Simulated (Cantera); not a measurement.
Input (Python, Cantera) and output of one run.

```python
import numpy as np
import cantera as ct

gas_names = [...]  # 151 gases of nasa_gas.yaml made of C, H, N, O, Si
cond_names = """
    C(gr) C6H6(L) C7H8(L) C8H18(L),n-octa H2O(s) H2O(L) Si(cr) Si(L) SiC(b) SiO2(Lqz) SiO2(hqz) SiO2(L)
    Si2N2O(s) Si3N4(a)
""".split()


# ... load() reads the species with a 1 bar reference pressure and builds the phases ...
atoms = {
    'Si': {'Si': 1},
    'CO': {'C': 1, 'O': 1},
    'H2': {'H': 2},
    'NH3': {'N': 1, 'H': 3},
}
top_T = {'C(gr)': 4500, 'SiC(b)': 3050, 'Si2N2O(s)': 2100, 'Si3N4(a)': 2400}  # K; cautious upper limits of use, not melting points


# ... equilibrate(T, P, feed) seeds the gas with the atoms and calls Mixture.equilibrate('TP', solver="vcs", rtol=1e-11, max_steps=5000) ...
results = []
feed = {'Si': 1, 'CO': 0.91, 'H2': 15, 'NH3': 1.1}  # mol
T = 1698  # K
P = 370  # Pa
mix = equilibrate(T, P, feed)
results.append((T, P, feed, dict(zip(mix.species_names, mix.species_moles))))
print(gas.report(threshold=1e-05))
for i in range(1, mix.n_phases):
    print(f"{mix.phase(i).name:16s} {mix.phase_moles(i):12.5e} mol")
```

It prints:

```
       temperature   1698 K
          pressure   370 Pa
           density   0.0001193 kg/m^3
  mean mol. weight   4.5519 kg/kmol
   phase of matter   gas

                          1 kg             1 kmol
                     ---------------   ---------------
          enthalpy        8.4259e+06        3.8354e+07  J
   internal energy        5.3244e+06        2.4236e+07  J
           entropy             52408        2.3855e+05  J/K
    Gibbs function       -8.0562e+07       -3.6671e+08  J
 heat capacity c_p            7322.2             33330  J/K
 heat capacity c_v            5495.6             25016  J/K

                      mass frac. Y      mole frac. X     chem. pot. / RT
                     ---------------   ---------------   ---------------
                CO            0.1392          0.022621           -44.375
                 H        0.00050414         0.0022766           -12.329
               HCN        0.00020721        3.4901e-05           -35.357
                H2           0.40619           0.91713           -24.657
                N2           0.18657          0.030316           -35.497
                Si        0.00027831        4.5108e-05           -6.2862
               SiO           0.26698          0.027568           -45.382
     [ +144 minor]        6.8031e-05        1.0241e-05

C(gr)             0.00000e+00 mol
Si(L)             0.00000e+00 mol
SiC(b)            4.99185e-01 mol
SiO2(L)           0.00000e+00 mol
Si2N2O(s)         0.00000e+00 mol
Si3N4(a)          0.00000e+00 mol
```

These are equilibrium values from Cantera (NASA tables, ideal gas, pure condensed phases), not measurements of a reactor.
